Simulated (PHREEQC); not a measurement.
0.2 g of hydrous ferric oxide (600 m²/g; 0.2 weak and 0.005 strong sites per Fe, Dzombak-Morel constants, diffuse double layer) in 1 kg of water with 0.3 mol/kgw of an inert sodium salt and 0.00017 mol/kgw CuSO4, at 25 °C; the pH is set by adding NaOH or the inert anion's acid. Oxygen alone is held at its pressure in air (log pO2 = -0.68). The system is closed to CO2. Nothing may precipitate in this run.

The series has 17 steps of pH, from 3 to 11.

Equilibrium calculation in PHREEQC: ion-association model, wateq4f.dat.

Q: Near which pH is half of the Cu sorbed, and on which side is more sorbed?

A: Near pH 5.4, with more sorbed at higher pH.

Q: At which pH does the surface charge pass through zero?

A: Near pH 9.0.

Along this series the solution becomes supersaturated in solids that the run did not let form, among them Tenorite. The database's constant for dissolved Cu(OH)2 is higher than later reviews accept. The oxide is taken as insoluble; below pH 4 it would dissolve.
